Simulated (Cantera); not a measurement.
What does this Cantera script print?

```python
import numpy as np
import cantera as ct

gas_names = """
    N2 NF3
""".split()
cond_names = """
    SrF2(s) SrF2(L) Sr(a) Sr(b) Sr(L)
""".split()


# ... load() reads the species with a 1 bar reference pressure and builds the phases ...
species = {s.name: s for s in load("nasa_gas.yaml", gas_names) + load("nasa_condensed.yaml", cond_names)}
# Each term lists the table entries of one substance; the one whose range holds T is used.
reactions = {
    'N2(g) + 3 SrF2 = 2 NF3(g) + 3 Sr':
        [(-1, ['N2']), (-3, ['SrF2(s)', 'SrF2(L)']), (2, ['NF3']), (3, ['Sr(a)', 'Sr(b)', 'Sr(L)'])],
}


def pick(names, T):
    return next(species[n] for n in names if species[n].thermo.min_temp <= T <= species[n].thermo.max_temp)


results = []
for label, terms in reactions.items():
    print(label)
    print("     T/K   dH/kJ  dS/(J/K)   dG/kJ   log10 K")
    for T in [1175, 1275, 1375, 1475, 1575, 1675, 1775]:
        used = [(nu, pick(names, T)) for nu, names in terms]
        dH = sum(nu * s.thermo.h(T) for nu, s in used) / 1e6
        dS = sum(nu * s.thermo.s(T) for nu, s in used) / 1e3
        dG = dH - T * dS / 1e3
        logK = -dG * 1e6 / (ct.gas_constant * T * np.log(10))
        results.append((label, T, dH, dS, dG, logK, [s.name for _, s in used]))
        print(f"{T:8g} {dH:8.1f} {dS:8.1f} {dG:8.1f} {logK:8.2f}")
```

Result:

```
N2(g) + 3 SrF2 = 2 NF3(g) + 3 Sr
     T/K   dH/kJ  dS/(J/K)   dG/kJ   log10 K
    1175   3385.6    224.5   3121.9  -138.78
    1275   3378.0    218.3   3099.7  -126.99
    1375   3366.0    209.2   3078.3  -116.94
    1475   3350.1    198.0   3058.0  -108.29
    1575   3332.1    186.3   3038.7  -100.78
    1675   3315.5    176.0   3020.6   -94.20
    1775   3216.4    119.3   3004.7   -88.42
```

Cantera with NASA thermochemical tables; ideal gases at 1 bar, condensed phases pure. Condensed species are held in their standard states even where they would react or evaporate.
